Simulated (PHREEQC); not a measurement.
**Copper plating or etch bath**

A solution holds 0.0047 mol/kgw Cu(NO3)2, 0.0026 mol/kgw H2SO4 and 0.005 mol/kgw FeCl3, at 25 °C. Closed to the air; pH follows from the charge balance.

The numbers come from PHREEQC with the ion-association model, phreeqc.dat.

Give the saturation index SI = log(IAP/K) of Hematite (Fe2O3), Goethite (FeOOH), Fe(OH)3(a) (Fe(OH)3), before anything precipitates. Which could form?

Hematite +10.86; Goethite +4.43; Fe(OH)3(a) -1.47. Supersaturated: Hematite, Goethite. (pH 2.26.)

A positive SI says that a solid can form, not how fast.
